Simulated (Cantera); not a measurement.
Cantera with NASA thermochemical tables; ideal gases at 1 bar, condensed phases pure. Values are per mole of reaction as written; species without (g) are pure solids or liquids, kept so even where they would boil at 1 bar.

3 HgO → 3 Hg(g) + O3(g), with ΔH° = 598.2 kJ and ΔS° = 552.9 J/K at 300 K.

Q: How far is the shortcut ΔG° ≈ ΔH°(300 K) − T·ΔS°(300 K) from the full temperature-dependent value at 425, 475, 525, 575, 625 K?

A: 
```
T (K)  shortcut (kJ)  full (kJ)  difference (kJ)  difference in log10 K
-----  -------------  ---------  ---------------  ---------------------
425            363.3      364.0             -0.8                   0.10
475            335.6      337.1             -1.5                   0.17
525            308.0      310.5             -2.5                   0.25
575            280.3      284.0             -3.7                   0.33
625            252.7      257.7             -5.1                   0.42
```
The shortcut ignores the heat-capacity change of the reaction.
